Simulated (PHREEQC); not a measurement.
Part of a PHREEQC output (ion-association model, phreeqc.dat) (species under 1e-09 mol/kgw left out):

```
Initial solution 1.

-----------------------------Solution composition------------------------------

	Elements           Molality       Moles

	Al                3.190e-04   3.190e-04
	Ca                7.370e-03   7.370e-03
	Cl                3.060e-02   3.060e-02
	Cu(2)             1.860e-04   1.860e-04
	K                 4.050e-04   4.050e-04
	Mg                6.130e-03   6.130e-03
	Na                8.240e-02   8.240e-02
	S(6)              4.920e-02   4.920e-02

----------------------------Description of solution----------------------------

                                       pH  =   2.020
                                       pe  =  10.900
    Specific Conductance (µS/cm,  25°C)  = 12584
                        Density (g/cm³)  =   1.00389
                               Volume (L)  =   1.00430
                        Activity of water  =   0.997
                 Ionic strength (mol/kgw)  =   1.412e-01
                       Mass of water (kg)  =   1.000e+00
                 Total alkalinity (eq/kg)  =  -2.336e-02
                       Temperature (°C)  =  25.00
                  Electrical balance (eq)  =   5.497e-03
 Percent error, 100*(Cat-|An|)/(Cat+|An|)  =   2.62
                               Iterations  =   7
                                  Total H  = 1.110358e+02
                                  Total O  = 5.570302e+01

----------------------------Distribution of species----------------------------

                                               Log       Log       Log    mole V
   Species          Molality    Activity  Molality  Activity     Gamma  cm³/mol

   H+              1.177e-02   9.550e-03    -1.929    -2.020    -0.091      0.00
   H2O             5.551e+01   9.970e-01     1.744    -0.001     0.000     18.07
Al            3.190e-04
   AlSO4+          2.178e-04   1.640e-04    -3.662    -3.785    -0.123     (0)
   Al(SO4)2-       6.432e-05   4.843e-05    -4.192    -4.315    -0.123     (0)
   Al+3            3.645e-05   5.553e-06    -4.438    -5.255    -0.817    -40.97
   AlHSO4+2        4.106e-07   1.389e-07    -6.387    -6.857    -0.471     (0)
   AlOH+2          1.661e-08   5.758e-09    -7.780    -8.240    -0.460    -27.02
Ca            7.370e-03
   Ca+2            4.555e-03   1.613e-03    -2.341    -2.792    -0.451    -17.33
   CaSO4           2.594e-03   2.680e-03    -2.586    -2.572     0.014      7.50
   CaHSO4+         2.206e-04   1.682e-04    -3.656    -3.774    -0.118     (0)
Cl            3.060e-02
   Cl-             3.060e-02   2.268e-02    -1.514    -1.644    -0.130     18.39
   CuCl+           3.257e-06   2.424e-06    -5.487    -5.616    -0.128      1.03
   CuCl2           2.858e-08   2.952e-08    -7.544    -7.530     0.014     31.02
Cu(2)         1.860e-04
   Cu+2            1.094e-04   3.970e-05    -3.961    -4.401    -0.440    -25.86
   CuSO4           7.327e-05   7.569e-05    -4.135    -4.121     0.014     13.09
   CuCl+           3.257e-06   2.424e-06    -5.487    -5.616    -0.128      1.03
   CuCl2           2.858e-08   2.952e-08    -7.544    -7.530     0.014     31.02
K             4.050e-04
   K+              3.809e-04   2.813e-04    -3.419    -3.551    -0.132      9.29
   KSO4-           2.405e-05   1.846e-05    -4.619    -4.734    -0.115     34.43
Mg            6.130e-03
   Mg+2            3.424e-03   1.277e-03    -2.465    -2.894    -0.428    -21.03
   MgSO4           2.706e-03   2.795e-03    -2.568    -2.554     0.014      5.84
Na            8.240e-02
   Na+             7.872e-02   6.029e-02    -1.104    -1.220    -0.116     -1.02
   NaSO4-          3.677e-03   2.822e-03    -2.434    -2.549    -0.115     16.87
S(6)          4.920e-02
   SO4-2           2.819e-02   9.339e-03    -1.550    -2.030    -0.480     15.81
   HSO4-           1.137e-02   8.671e-03    -1.944    -2.062    -0.118     40.59
   NaSO4-          3.677e-03   2.822e-03    -2.434    -2.549    -0.115     16.87
   MgSO4           2.706e-03   2.795e-03    -2.568    -2.554     0.014      5.84
   CaSO4           2.594e-03   2.680e-03    -2.586    -2.572     0.014      7.50
   CaHSO4+         2.206e-04   1.682e-04    -3.656    -3.774    -0.118     (0)
   AlSO4+          2.178e-04   1.640e-04    -3.662    -3.785    -0.123     (0)
   CuSO4           7.327e-05   7.569e-05    -4.135    -4.121     0.014     13.09
   Al(SO4)2-       6.432e-05   4.843e-05    -4.192    -4.315    -0.123     (0)
   KSO4-           2.405e-05   1.846e-05    -4.619    -4.734    -0.115     34.43
   AlHSO4+2        4.106e-07   1.389e-07    -6.387    -6.857    -0.471     (0)

------------------------------Saturation indices-------------------------------

  Phase               SI** log IAP   log K(298 K,   1 atm)

  Al(OH)3(a)      -10.00      0.80   10.80  Al(OH)3
  Alunite          -9.86    -11.26   -1.40  KAl3(SO4)2(OH)6
  Gibbsite         -7.31      0.80    8.11  Al(OH)3
  Gypsum           -0.24     -4.82   -4.58  CaSO4:2H2O
  H2(g)           -25.89    -28.99   -3.10  H2
  H2O(g)           -1.50     -0.00    1.50  H2O
  Halite           -4.43     -2.86    1.57  NaCl
  O2(g)           -31.51    -34.40   -2.89  O2
  Sylvite          -6.10     -5.20    0.90  KCl

**For a gas, SI = log10(fugacity). Fugacity = pressure * phi / 1 atm.
  For ideal gases, phi = 1.
```

### Question
What share of the S does its main species hold, and what mean charge does dissolved S carry?

### Answer
SO4-2 holds 57 % of the S; over all its species the charge per S is -1.44.

Precipitation was switched off in this run. Species that the database lacks are ignored. Rows of some solids may be left out of the saturation table.
